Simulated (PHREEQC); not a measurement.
PHREEQC input (ion-association model, wateq4f.dat):

```
SOLUTION 1
  temp 25
  units mmol/kgw
  pH 7 charge
  F 10.6
  N(-3) 4
  Si 1.3
  S(6) 0.44
END
```

Output:

```
Initial solution 1.

-----------------------------Solution composition------------------------------

	Elements           Molality       Moles

	F                 1.060e-02   1.060e-02
	N(-3)             4.000e-03   4.000e-03
	S(6)              4.400e-04   4.400e-04
	Si                1.300e-03   1.300e-03

----------------------------Description of solution----------------------------

                                       pH  =   3.093      Charge balance
                                       pe  =   4.000
                        Activity of water  =   1.000
                 Ionic strength (mol/kgw)  =   6.443e-03
                       Mass of water (kg)  =   1.000e+00
                 Total alkalinity (eq/kg)  =  -7.480e-03
                       Temperature (°C)  =  25.00
                  Electrical balance (eq)  =   9.385e-14
 Percent error, 100*(Cat-|An|)/(Cat+|An|)  =   0.00
                               Iterations  =   9
                                  Total H  = 1.110316e+02
                                  Total O  = 5.550844e+01

----------------------------Distribution of species----------------------------

                                               Log       Log       Log    mole V
   Species          Molality    Activity  Molality  Activity     Gamma  cm³/mol

   H+              8.720e-04   8.081e-04    -3.059    -3.093    -0.033      0.00
   OH-             1.350e-11   1.239e-11   -10.870   -10.907    -0.037     (0)
   H2O             5.551e+01   9.998e-01     1.744    -0.000     0.000     18.07
F             1.060e-02
   HF              1.815e-03   1.818e-03    -2.741    -2.740     0.001     (0)
   F-              1.635e-03   1.500e-03    -2.786    -2.824    -0.037     (0)
   SiF6-2          1.185e-03   8.491e-04    -2.926    -3.071    -0.145     (0)
   HF2-            1.141e-05   1.047e-05    -4.943    -4.980    -0.037     (0)
   H2F2            8.602e-06   8.614e-06    -5.065    -5.065     0.001     (0)
H(0)          9.232e-18
   H2              4.616e-18   4.623e-18   -17.336   -17.335     0.001     (0)
N(-3)         4.000e-03
   NH4+            3.985e-03   3.661e-03    -2.400    -2.436    -0.037     (0)
   NH4SO4-         1.471e-05   1.354e-05    -4.832    -4.869    -0.036     (0)
   NH3             2.582e-09   2.582e-09    -8.588    -8.588     0.000     (0)
O(0)          0.000e+00
   O2              0.000e+00   0.000e+00   -57.711   -57.710     0.001     (0)
S(6)          4.400e-04
   SO4-2           4.008e-04   2.870e-04    -3.397    -3.542    -0.145     (0)
   HSO4-           2.453e-05   2.255e-05    -4.610    -4.647    -0.037     (0)
   NH4SO4-         1.471e-05   1.354e-05    -4.832    -4.869    -0.036     (0)
Si            1.300e-03
   SiF6-2          1.185e-03   8.491e-04    -2.926    -3.071    -0.145     (0)
   H4SiO4          1.152e-04   1.153e-04    -3.939    -3.938     0.001     (0)
   H3SiO4-         2.292e-11   2.104e-11   -10.640   -10.677    -0.037     (0)
   H2SiO4-2        2.464e-21   1.771e-21   -20.608   -20.752    -0.143     (0)

------------------------------Saturation indices-------------------------------

  Phase               SI** log IAP   log K(298 K,   1 atm)

  Chalcedony       -0.39     -3.94   -3.55  SiO2
  Cristobalite     -0.35     -3.94   -3.59  SiO2
  H2(g)           -14.19    -17.34   -3.15  H2
  H2O(g)           -1.51     -0.00    1.51  H2O
  NH3(g)          -10.36     -8.59    1.77  NH3
  O2(g)           -54.82    -57.71   -2.89  O2
  Quartz            0.04     -3.94   -3.98  SiO2
  Silicagel        -0.92     -3.94   -3.02  SiO2
  SiO2(a)          -1.23     -3.94   -2.71  SiO2

**For a gas, SI = log10(fugacity). Fugacity = pressure * phi / 1 atm.
  For ideal gases, phi = 1.
```

Precipitation was switched off in this run. Species that the database lacks are ignored. SiF6-2 is the database's only silicon fluoride. Rows of some solids may be left out of the saturation table. The pe isn't typed and stays at its default of 4, so the indices of metals, sulfur and redox gases mean little.
